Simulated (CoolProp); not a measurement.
The fluid at 298.15 K and 0.00561 MPa is compressed adiabatically to 0.0445 MPa with isentropic efficiency 1. The same conditions are run with several fluids, on thermodynamics alone (safety and materials aside).

Computed with CoolProp (reference Helmholtz-energy equation of state of each fluid (isohexane: Lemmon 2006; isopentane: Lemmon 2006; acetone: Lemmon 2006; R143a: Lemmon and Jacobsen 2000; R134a: Tillner-Roth 1994)).

| fluid | work (kJ/kg) | final temperature (K) | final density (kg/m³) |
|---|---|---|---|
| isohexane | 62.6 | 335.2 | 1.40 |
| isopentane | 75.9 | 342.2 | 1.14 |
| acetone | 98.1 | 370.1 | 0.851 |
| R143a | 67.9 | 366.6 | 1.23 |
| R134a | 55.4 | 361.0 | 1.52 |
